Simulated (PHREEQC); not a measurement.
Predominance of Mn at 25 °C: total Mn 7e-06 mol/kgw, F 0.0058, in an inert sodium salt; pH is set by adding NaOH or an inert acid, and the ionic strength runs from 0.027 to 0.16 mol/kgw over the map. No CO2 enters from the air. The second axis is pe, inside the stability field of water, with full redox equilibrium. Solids allowed: Pyrochroite, Pyrolusite, Manganite, Hausmannite, Bixbyite. Others were left out.  Each point names the form that holds most of the Mn.

Equilibrium calculation in PHREEQC: ion-association model, wateq4f.dat.

Task: At pe = 5, how does the predominant form change with pH (grid from 1 to 13, step 1)?

Result: Mn+2 at pH 1 to 8; Hausmannite (solid) at pH 9; Bixbyite (solid) at pH 10 to 11; Pyrolusite (solid) at pH 12 to 13.

Task: At pe = 3.5, how does the predominant form change with pH (grid from 1 to 13, step 1)?

Result: Mn+2 at pH 1 to 8; Hausmannite (solid) at pH 9 to 11; Bixbyite (solid) at pH 12; Pyrolusite (solid) at pH 13.

Phases and species missing from the database can't appear, and slow reactions may keep a real system off this map.
